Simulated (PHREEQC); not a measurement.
Predominance of Fe at 40 °C: total Fe 5e-05 mol/kgw, in an inert sodium salt; pH is set by adding NaOH or an inert acid, and the ionic strength runs from 0.10 to 0.62 mol/kgw over the map. No CO2 enters from the air. The second axis is log10 of total S(6) in mol/kgw; Fe is present as Fe(3), under 0.21 atm of O2. Solids allowed: Hematite, Jarosite-Na. Others were left out.  Each point names the form that holds most of the Fe.

Equilibrium calculation in PHREEQC: ion-association model, wateq4f.dat.

```
log total S(6) | pH from 1 to 9 in steps of 0.5
  -0.9 | 3 1 1 1 1 1 1 1 1 1 1 1 1 1 1 1 1
  -1.4 | 3 1 1 1 1 1 1 1 1 1 1 1 1 1 1 1 1
  -1.9 | 3 1 1 1 1 1 1 1 1 1 1 1 1 1 1 1 1
  -2.4 | 2 1 1 1 1 1 1 1 1 1 1 1 1 1 1 1 1
  -2.9 | 2 1 1 1 1 1 1 1 1 1 1 1 1 1 1 1 1
  -3.4 | 2 1 1 1 1 1 1 1 1 1 1 1 1 1 1 1 1
  -3.9 | 2 1 1 1 1 1 1 1 1 1 1 1 1 1 1 1 1
  -4.4 | 2 1 1 1 1 1 1 1 1 1 1 1 1 1 1 1 1
  -4.9 | 2 1 1 1 1 1 1 1 1 1 1 1 1 1 1 1 1
  -5.4 | 2 1 1 1 1 1 1 1 1 1 1 1 1 1 1 1 1
  -5.9 | 2 1 1 1 1 1 1 1 1 1 1 1 1 1 1 1 1
  -6.4 | 2 1 1 1 1 1 1 1 1 1 1 1 1 1 1 1 1
  -6.9 | 2 1 1 1 1 1 1 1 1 1 1 1 1 1 1 1 1
```

Key: 1 = Hematite (solid), 2 = Fe+3, 3 = FeSO4+.

Phases and species missing from the database can't appear, and slow reactions may keep a real system off this map. Constants without temperature data keep their 25 °C values here.
